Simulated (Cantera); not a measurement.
Cantera with NASA thermochemical tables; ideal gases at 1 bar, condensed phases pure. Values are per mole of reaction as written; species without (g) are pure solids or liquids, kept so even where they would boil at 1 bar.

C₂H₂(g) + 4 H(g) → C₂H₆(g)

```tsv
T (K)	ΔH° (kJ)	ΔS° (J/K)	ΔG° (kJ)	log10 K
300	-1184.2	-431.0	-1054.9	183.66
1123	-1222.2	-499.8	-660.9	30.74
1223	?	?	?	?
1323	-1226.5	-503.3	-560.6	22.13
1423	-1228.1	-504.5	-510.2	18.73
1523	?	?	?	?
```

Task: Some entries are withheld; supply them.

Result: 
- 1223, ΔH° (kJ): -1224.5
- 1223, ΔS° (J/K): -501.7
- 1223, ΔG° (kJ): -610.9
- 1223, log10 K: 26.09
- 1523, ΔH° (kJ): -1229.6
- 1523, ΔS° (J/K): -505.5
- 1523, ΔG° (kJ): -459.7
- 1523, log10 K: 15.77
